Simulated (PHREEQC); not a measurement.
Dissolve 0.017 mol HF, 3.3e-05 mol NaF and 0.00017 mol (NH4)2SiF6 per kg of water at 25 °C. Closed to the air; pH follows from the charge balance.

All values are PHREEQC results (ion-association model, wateq4f.dat), not measurements.

Give the saturation index SI = log(IAP/K) of SiO2(a) (SiO2), Chalcedony (SiO2), Quartz (SiO2), before anything precipitates. Which could form?

SiO2(a) -5.99; Chalcedony -5.15; Quartz -4.72. All of them are undersaturated. (pH 2.52.)

SiF6-2 is the database's only silicon fluoride.
